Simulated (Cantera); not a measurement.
## Premixed flame

A freely propagating, adiabatic, planar premixed flame of C2H4 : O2 : N2 = 1 : 4.41 : 18.5 (molar parts), equivalence ratio 0.68, unburnt at 300 K and 1.30 bar; multicomponent transport, grid criteria slope 0.08 and curve 0.16, no radiation.

Computed with Cantera and GRI-Mech 3.0 (53 species, 325 reactions). GRI-Mech 3.0 was tuned for natural gas; its chemistry of ethylene as a main component is partial and can be far from experiment. Burning velocities carry a grid error of a few per cent, more on coarse grids.

```
z (mm)   T (K)  u (m/s)    x C2H4    x O2       x H     x NO     x CH4    x N2O
-------  -----  -------  --------  ------  --------  -------  --------  -------
-1.04      300    0.334    0.0418   0.184     <1e-8    <1e-8   5.31e-8    <1e-8
-0.697     301    0.335    0.0418   0.184     <1e-8    <1e-8   5.64e-7    <1e-8
-0.522     305    0.339    0.0418   0.184     <1e-8    <1e-8   3.38e-6    <1e-8
-0.348     345    0.385    0.0412   0.181     <1e-8    <1e-8   2.90e-5    <1e-8
-0.174     665    0.749    0.0327   0.157   1.15e-6  9.14e-8  0.000233  1.80e-8
-0.0871   1029     1.17    0.0188   0.127  0.000119  4.69e-7  0.000468  5.14e-8
0         1368     1.56   0.00450  0.0958  0.000848  1.05e-6  0.000410  1.17e-7
0.0871    1527     1.74  0.000266  0.0784   0.00165  1.87e-6   9.32e-5  2.21e-7
0.174     1594     1.81   6.33e-6  0.0711   0.00198  2.75e-6   9.21e-6  3.21e-7
0.348     1677     1.89     <1e-8  0.0648   0.00179  4.21e-6   5.35e-8  4.30e-7
0.697     1762     1.97     <1e-8  0.0608  0.000980  6.01e-6     <1e-8  5.24e-7
1.39      1822     2.03     <1e-8  0.0590  0.000304  7.62e-6     <1e-8  6.48e-7
2.79      1852     2.06     <1e-8  0.0584   6.71e-5  8.79e-6     <1e-8  6.78e-7
```
x: mole fraction of selected species; z is measured from the peak of heat release.

```json
{
 "laminar_burning_velocity": "33.4 cm/s",
 "thermal_thickness": "0.348 mm",
 "peak x(H)": "0.00200",
 "peak x(CH4)": "0.000517",
 "grid_points": "134"
}
```
